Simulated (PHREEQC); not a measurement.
Part of a PHREEQC output (Pitzer model, pitzer.dat) (species under 1e-09 mol/kgw left out):

```
Initial solution 1.

-----------------------------Solution composition------------------------------

	Elements           Molality       Moles

	Br                2.900e-04   2.900e-04
	Cl                1.260e-04   1.260e-04
	K                 2.900e-04   2.900e-04
	Mn                6.300e-05   6.300e-05
	S(6)              1.900e-03   1.900e-03

----------------------------Description of solution----------------------------

                                       pH  =   2.492      Charge balance
                                       pe  =   4.000
    Specific Conductance (µS/cm,  25°C)  = 1466
                        Density (g/cm³)  =   1.01044
                               Volume (L)  =   0.98989
                        Activity of water  =   1.000
                 Ionic strength (mol/kgw)  =   5.587e-03
                       Mass of water (kg)  =   1.000e+00
                 Total alkalinity (eq/kg)  =  -3.800e-03
                       Temperature (°C)  =  25.00
                           Pressure (atm)  = 300.00
                  Electrical balance (eq)  =   1.727e-14
 Percent error, 100*(Cat-|An|)/(Cat+|An|)  =   0.00
                               Iterations  =  13
                         Gamma iterations  =   3
                      Osmotic coefficient  =   0.95191
                         Density of water  =   1.01026
                                  Total H  = 1.110162e+02
                                  Total O  = 5.551382e+01

----------------------------Distribution of species----------------------------

                                                    MacInnes  MacInnes
                                MacInnes       Log       Log       Log    mole V
   Species          Molality    Activity  Molality  Activity     Gamma  cm³/mol

   H+              3.504e-03   3.223e-03    -2.455    -2.492    -0.036      0.00
   H2O             5.551e+01   9.999e-01     1.744    -0.000     0.000     17.83
Br            2.900e-04
   Br-             2.900e-04   2.680e-04    -3.538    -3.572    -0.034     25.15
Cl            1.260e-04
   Cl-             1.260e-04   1.164e-04    -3.900    -3.934    -0.034     18.29
K             2.900e-04
   K+              2.900e-04   2.672e-04    -3.538    -3.573    -0.036      9.95
Mn            6.300e-05
   Mn+2            6.300e-05   4.208e-05    -4.201    -4.376    -0.175    -18.03
S(6)          1.900e-03
   SO4-2           1.604e-03   1.160e-03    -2.795    -2.935    -0.141     18.14
   HSO4-           2.958e-04   2.737e-04    -3.529    -3.563    -0.034     39.72

------------------------------Saturation indices-------------------------------

  Phase               SI** log IAP   log K(298 K, 300 atm)

  Arcanite         -8.35    -10.08   -1.73  K2SO4
  H2O(g)           -1.41     -0.00    1.41  H2O
  Misenite        -52.18    -64.08  -11.90  K8H6(SO4)7
  Sylvite          -8.46     -7.51    0.95  KCl

**For a gas, SI = log10(fugacity). Fugacity = pressure * phi / 1 atm.
  For ideal gases, phi = 1.
```

Task: What share of the S does its main species hold, and what mean charge does dissolved S carry?

Result: SO4-2 holds 84 % of the S; over all its species the charge per S is -1.84.

This is a speciation only: nothing precipitates in the calculation. Complexes and solids missing from the database can't appear. Under pressure, the constants of complexes without a molar volume in the database are unreliable. Rows of some solids may be left out of the saturation table. The pe isn't typed and stays at its default of 4, so the indices of metals, sulfur and redox gases mean little. Solids without a molar volume get a wrong pressure term in the table.
